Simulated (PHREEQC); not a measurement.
Model water analysis in mg/L, 25 °C, pH 3.94, pe 12.2: Na 197; K 0.14; Ca 182; Mg 206; Cl 34.9; S(6) as SO4 1400; Ni 0.25; Zn 0.588; B 0.145; Pb 38.4; Al 44.8; Br 0.338.

Valence states are taken as typed.

All values are PHREEQC results (ion-association model, wateq4f.dat), not measurements.

Problem. Give the saturation index SI = log(IAP/K) of Morenosite (NiSO4:7H2O), Cotunnite (PbCl2), Gypsum (CaSO4:2H2O), Anglesite (PbSO4), Mirabilite (Na2SO4:10H2O), Gibbsite (Al(OH)3), before anything precipitates. Which could form?

Solution. Morenosite -5.85; Cotunnite -5.80; Gypsum -0.60; Anglesite +1.02; Mirabilite -5.58; Gibbsite -0.41. Supersaturated: Anglesite. (pH 3.94.)
